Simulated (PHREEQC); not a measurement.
Part of a PHREEQC output (ion-association model, phreeqc.dat) (species under 1e-09 mol/kgw left out):

```
Initial solution 1.

-----------------------------Solution composition------------------------------

	Elements           Molality       Moles

	Cl                1.600e-02   1.600e-02
	Na                4.800e-04   4.800e-04
	S(6)              6.600e-04   6.600e-04
	Zn                8.000e-03   8.000e-03

----------------------------Description of solution----------------------------

                                       pH  =   3.140      Charge balance
                                       pe  =   4.000
    Specific Conductance (µS/cm,  25°C)  = 2083
                        Density (g/cm³)  =   0.99810
                               Volume (L)  =   1.00307
                        Activity of water  =   1.000
                 Ionic strength (mol/kgw)  =   2.467e-02
                       Mass of water (kg)  =   1.000e+00
                 Total alkalinity (eq/kg)  =  -8.400e-04
                       Temperature (°C)  =  25.00
                  Electrical balance (eq)  =   1.334e-16
 Percent error, 100*(Cat-|An|)/(Cat+|An|)  =   0.00
                               Iterations  =   6
                                  Total H  = 1.110133e+02
                                  Total O  = 5.550886e+01

----------------------------Distribution of species----------------------------

                                               Log       Log       Log    mole V
   Species          Molality    Activity  Molality  Activity     Gamma  cm³/mol

   H+              8.212e-04   7.240e-04    -3.086    -3.140    -0.055      0.00
   H2O             5.551e+01   9.996e-01     1.744    -0.000     0.000     18.07
Cl            1.600e-02
   Cl-             1.582e-02   1.355e-02    -1.801    -1.868    -0.067     18.19
   ZnCl+           1.795e-04   1.541e-04    -3.746    -3.812    -0.066    -13.89
   ZnCl2           2.174e-06   2.186e-06    -5.663    -5.660     0.002    102.03
   ZnCl3-          3.874e-08   3.325e-08    -7.412    -7.478    -0.066     16.92
   ZnOHCl          2.602e-09   2.616e-09    -8.585    -8.582     0.002     (0)
Na            4.800e-04
   Na+             4.795e-04   4.136e-04    -3.319    -3.383    -0.064     -1.30
   NaSO4-          5.493e-07   4.755e-07    -6.260    -6.323    -0.063     14.84
S(6)          6.600e-04
   SO4-2           4.133e-04   2.294e-04    -3.384    -3.639    -0.256     14.99
   ZnSO4           2.258e-04   2.271e-04    -3.646    -3.644     0.002     21.71
   HSO4-           1.877e-05   1.615e-05    -4.726    -4.792    -0.065     40.39
   Zn(SO4)2-2      7.738e-07   4.234e-07    -6.111    -6.373    -0.262    -12.49
   NaSO4-          5.493e-07   4.755e-07    -6.260    -6.323    -0.063     14.84
Zn            8.000e-03
   Zn+2            7.592e-03   4.223e-03    -2.120    -2.374    -0.255    -25.00
   ZnSO4           2.258e-04   2.271e-04    -3.646    -3.644     0.002     21.71
   ZnCl+           1.795e-04   1.541e-04    -3.746    -3.812    -0.066    -13.89
   ZnCl2           2.174e-06   2.186e-06    -5.663    -5.660     0.002    102.03
   Zn(SO4)2-2      7.738e-07   4.234e-07    -6.111    -6.373    -0.262    -12.49
   ZnCl3-          3.874e-08   3.325e-08    -7.412    -7.478    -0.066     16.92
   ZnOH+           7.432e-09   6.392e-09    -8.129    -8.194    -0.065     (0)
   ZnOHCl          2.602e-09   2.616e-09    -8.585    -8.582     0.002     (0)

------------------------------Saturation indices-------------------------------

  Phase               SI** log IAP   log K(298 K,   1 atm)

  H2(g)           -14.33    -17.43   -3.10  H2
  H2O(g)           -1.50     -0.00    1.50  H2O
  Halite           -6.82     -5.25    1.57  NaCl
  O2(g)           -54.63    -57.52   -2.89  O2
  Zn(OH)2(e)       -7.59      3.91   11.50  Zn(OH)2

**For a gas, SI = log10(fugacity). Fugacity = pressure * phi / 1 atm.
  For ideal gases, phi = 1.
```

Q: What share of the Cl does its main species hold, and what mean charge does dissolved Cl carry?

A: Cl- holds 99 % of the Cl; over all its species the charge per Cl is -0.98.

No solid was allowed to form. Complexes and solids missing from the database can't appear. Rows of some solids may be left out of the saturation table. The pe isn't typed and stays at its default of 4, so the indices of metals, sulfur and redox gases mean little.
